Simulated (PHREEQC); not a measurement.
Part of a PHREEQC output (ion-association model, phreeqc.dat) (species under 1e-09 mol/kgw left out):

```
Initial solution 1.

-----------------------------Solution composition------------------------------

	Elements           Molality       Moles

	Cl                3.300e-02   3.300e-02
	Na                3.800e-02   3.800e-02
	P                 3.800e-02   3.800e-02
	Tma               2.600e-03   2.600e-03

----------------------------Description of solution----------------------------

                                       pH  =   2.044      Charge balance
                                       pe  =   4.000
    Specific Conductance (µS/cm,  25°C)  = 7561
                        Density (g/cm³)  =   1.00088
                               Volume (L)  =   1.00507
                        Activity of water  =   0.998
                 Ionic strength (mol/kgw)  =   5.120e-02
                       Mass of water (kg)  =   1.000e+00
                 Total alkalinity (eq/kg)  =  -3.040e-02
                       Temperature (°C)  =  25.00
                  Electrical balance (eq)  =   6.914e-11
 Percent error, 100*(Cat-|An|)/(Cat+|An|)  =   0.00
                               Iterations  =  10
                                  Total H  = 1.111188e+02
                                  Total O  = 5.565822e+01

----------------------------Distribution of species----------------------------

                                               Log       Log       Log    mole V
   Species          Molality    Activity  Molality  Activity     Gamma  cm³/mol

   H+              1.060e-02   9.039e-03    -1.975    -2.044    -0.069      0.00
   H2O             5.551e+01   9.979e-01     1.744    -0.001     0.000     18.07
Cl            3.300e-02
   Cl-             3.300e-02   2.682e-02    -1.481    -1.571    -0.090     18.26
Na            3.800e-02
   Na+             3.800e-02   3.129e-02    -1.420    -1.505    -0.084     -1.21
   NaHPO4-         7.627e-09   6.310e-09    -8.118    -8.200    -0.082     37.20
P             3.800e-02
   H3PO4           1.980e-02   2.004e-02    -1.703    -1.698     0.005     47.41
   H2PO4-          1.820e-02   1.506e-02    -1.740    -1.822    -0.082     33.45
   HPO4-2          2.244e-07   1.034e-07    -6.649    -6.985    -0.337      7.44
   NaHPO4-         7.627e-09   6.310e-09    -8.118    -8.200    -0.082     37.20
Tma           2.600e-03
   Tma+            2.600e-03   2.118e-03    -2.585    -2.674    -0.089     (0)

------------------------------Saturation indices-------------------------------

  Phase               SI** log IAP   log K(298 K,   1 atm)

  H2(g)           -12.14    -15.24   -3.10  H2
  H2O(g)           -1.50     -0.00    1.50  H2O
  Halite           -4.65     -3.08    1.57  NaCl
  O2(g)           -59.01    -61.91   -2.89  O2

**For a gas, SI = log10(fugacity). Fugacity = pressure * phi / 1 atm.
  For ideal gases, phi = 1.
```

Question: What share of the P does its main species hold, and what mean charge does dissolved P carry?

Answer: H3PO4 holds 52 % of the P; over all its species the charge per P is -0.48.

This is a speciation only: nothing precipitates in the calculation. Species that the database lacks are ignored. (CH3)4N+ isn't in the database: it is added as a free cation with an ion size of 4 Å. Rows of some solids may be left out of the saturation table. The pe isn't typed and stays at its default of 4, so the indices of metals, sulfur and redox gases mean little. The printed conductance leaves out ions that have no diffusion coefficient in the database.
